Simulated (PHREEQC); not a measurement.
Part of a PHREEQC output (ion-association model, phreeqc.dat) (species under 1e-09 mol/kgw left out):

```
Initial solution 1.

-----------------------------Solution composition------------------------------

	Elements           Molality       Moles

	F                 6.460e-04   6.460e-04
	N(-3)             2.460e-04   2.460e-04
	Si                1.000e-04   1.000e-04

----------------------------Description of solution----------------------------

                                       pH  =   3.636      Charge balance
                                       pe  =   4.000
    Specific Conductance (µS/cm,  25°C)  = 125
                        Density (g/cm³)  =   0.99706
                               Volume (L)  =   1.00298
                        Activity of water  =   1.000
                 Ionic strength (mol/kgw)  =   4.827e-04
                       Mass of water (kg)  =   1.000e+00
                 Total alkalinity (eq/kg)  =  -4.000e-04
                       Temperature (°C)  =  25.00
                  Electrical balance (eq)  =   2.632e-18
 Percent error, 100*(Cat-|An|)/(Cat+|An|)  =   0.00
                               Iterations  =   8
                                  Total H  = 1.110142e+02
                                  Total O  = 5.550662e+01

----------------------------Distribution of species----------------------------

                                               Log       Log       Log    mole V
   Species          Molality    Activity  Molality  Activity     Gamma  cm³/mol

   H+              2.367e-04   2.310e-04    -3.626    -3.636    -0.011      0.00
   H2O             5.551e+01   1.000e+00     1.744    -0.000     0.000     18.07
F             6.460e-04
   F-              4.824e-04   4.704e-04    -3.317    -3.328    -0.011     -1.32
   HF              1.630e-04   1.630e-04    -3.788    -3.788     0.000     12.50
   HF2-            3.017e-07   2.942e-07    -6.520    -6.531    -0.011     22.05
   SiF6-2          5.163e-09   4.673e-09    -8.287    -8.330    -0.043     42.54
N(-3)         2.460e-04
   NH4+            2.460e-04   2.398e-04    -3.609    -3.620    -0.011     17.95
Si            1.000e-04
   H4SiO4          9.999e-05   1.000e-04    -4.000    -4.000     0.000     52.08
   SiF6-2          5.163e-09   4.673e-09    -8.287    -8.330    -0.043     42.54

------------------------------Saturation indices-------------------------------

  Phase               SI** log IAP   log K(298 K,   1 atm)

  Chalcedony       -0.45     -4.00   -3.55  SiO2
  H2(g)           -15.32    -18.42   -3.10  H2
  H2O(g)           -1.50     -0.00    1.50  H2O
  NH3(g)          -11.02     -9.23    1.80  NH3
  O2(g)           -52.64    -55.53   -2.89  O2
  Quartz           -0.02     -4.00   -3.98  SiO2
  SiO2(a)          -1.29     -4.00   -2.71  SiO2

**For a gas, SI = log10(fugacity). Fugacity = pressure * phi / 1 atm.
  For ideal gases, phi = 1.
```

### Question
What share of the F does its main species hold, and what mean charge does dissolved F carry?

### Answer
F- holds 75 % of the F; over all its species the charge per F is -0.75.

This is a speciation only: nothing precipitates in the calculation. SiF6-2 is the database's only silicon fluoride. Rows of some solids may be left out of the saturation table. The pe isn't typed and stays at its default of 4, so the indices of metals, sulfur and redox gases mean little.
